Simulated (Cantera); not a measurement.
An isothermal, constant-pressure homogeneous reactor starts with CH2O : O2 : N2 = 0.0049 : 0.0051 : 1 (molar parts), at 1423 K and 4.15 atm.

Cantera simulation using GRI-Mech 3.0 (53 species, 325 reactions); the numbers are that mechanism's predictions, not measurements.

One state of this run: x CH2O = <1e-12; x O2 = 0.000241; x O = 1.86e-6; x H2O2 = 3.07e-9; x HO2 = 9.87e-8. x: mole fraction; the columns are a selection and need not sum to one.

Q: Which value of t (s) does it belong to?
A. 0.000904
B. 0.000196
C. 0.0192
D. 8.68

A: C, 0.0192
